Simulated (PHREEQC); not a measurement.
## Brine

Make-up at 45 °C: 3.9 mol H2SO4, 0.092 mol Na2SO4 and 5e-05 mol H4SiO4 per kg of water. Closed to the air; pH follows from the charge balance.

Equilibrium calculation in PHREEQC: Pitzer model, pitzer.dat.

**Question.** Give the saturation index SI = log(IAP/K) of Thenardite (Na2SO4), SiO2(a) (SiO2), Mirabilite (Na2SO4:10H2O), before anything precipitates. Which could form?

**Answer.** Thenardite -3.60; SiO2(a) -1.63; Mirabilite -4.52. All of them are undersaturated. (pH -1.45.)

In brines, pH and single-ion activities rest on the MacInnes convention. Away from 25 °C the constants follow the database's enthalpies or fits; those with neither stay at their 25 °C values.
